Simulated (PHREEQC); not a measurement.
**Copper plating or etch bath**

A solution holds 0.1 mol Cu(NO3)2, 3.1e-05 mol HBF4 and 0.066 mol FeCl3 per kg of water, at 25 °C. Closed to the air; pH follows from the charge balance.

Model: ion-association model, phreeqc.dat, run in PHREEQC.

Task: Give the saturation index SI = log(IAP/K) of Hematite (Fe2O3), Goethite (FeOOH), Fe(OH)3(a) (Fe(OH)3), before anything precipitates. Which could form?

Result: Hematite +10.24; Goethite +4.11; Fe(OH)3(a) -1.78. Supersaturated: Hematite, Goethite. (pH 1.95.)

Real BF4- forms and hydrolyses slowly; the run takes it at equilibrium. Fluoro complexes past AlF4- and FeF3 are missing from the database.

A positive SI says that a solid can form, not how fast.
